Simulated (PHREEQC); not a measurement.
PHREEQC input (ion-association model, wateq4f.dat):

```
SOLUTION 1
  temp 52
  units mmol/kgw
  pH 7 charge
  S(6) 3.85
  N(-3) 3.85
END
```

Output (species under 1e-10 mol/kgw left out):

```
Initial solution 1.

-----------------------------Solution composition------------------------------

	Elements           Molality       Moles

	N(-3)             3.850e-03   3.850e-03
	S(6)              3.850e-03   3.850e-03

----------------------------Description of solution----------------------------

                                       pH  =   2.583      Charge balance
                                       pe  =   4.000
                        Activity of water  =   1.000
                 Ionic strength (mol/kgw)  =   9.400e-03
                       Mass of water (kg)  =   1.000e+00
                 Total alkalinity (eq/kg)  =  -3.850e-03
                       Temperature (°C)  =  52.00
                  Electrical balance (eq)  =   5.953e-13
 Percent error, 100*(Cat-|An|)/(Cat+|An|)  =   0.00
                               Iterations  =   7
                                  Total H  = 1.110317e+02
                                  Total O  = 5.552162e+01

----------------------------Distribution of species----------------------------

                                               Log       Log       Log    mole V
   Species          Molality    Activity  Molality  Activity     Gamma  cm³/mol

   H+              2.864e-03   2.610e-03    -2.543    -2.583    -0.040      0.00
   H2O             5.551e+01   9.998e-01     1.744    -0.000     0.000     18.25
N(-3)         3.850e-03
   NH4+            3.761e-03   3.384e-03    -2.425    -2.471    -0.046     (0)
   NH4SO4-         8.868e-05   7.999e-05    -4.052    -4.097    -0.045     (0)
   NH3             4.220e-09   4.220e-09    -8.375    -8.375     0.000     (0)
S(6)          3.850e-03
   SO4-2           2.775e-03   1.835e-03    -2.557    -2.736    -0.180     (0)
   HSO4-           9.865e-04   8.885e-04    -3.006    -3.051    -0.045     (0)
   NH4SO4-         8.868e-05   7.999e-05    -4.052    -4.097    -0.045     (0)

------------------------------Saturation indices-------------------------------

  Phase               SI** log IAP   log K(325 K,   1 atm)

  H2(g)           -13.17    -16.42   -3.26  H2
  H2O(g)           -0.87     -0.00    0.87  H2O
  NH3(g)           -9.65     -8.37    1.27  NH3
  O2(g)           -48.50    -51.54   -3.04  O2

**For a gas, SI = log10(fugacity). Fugacity = pressure * phi / 1 atm.
  For ideal gases, phi = 1.
```

This is a speciation only: nothing precipitates in the calculation. Species that the database lacks are ignored. At this temperature some constants are extrapolated from 25 °C, and those without enthalpy data are left unchanged. Rows of some solids may be left out of the saturation table. The pe isn't typed and stays at its default of 4, so the indices of metals, sulfur and redox gases mean little. Solids whose constants lack an enthalpy keep their 25 °C log K in the table.
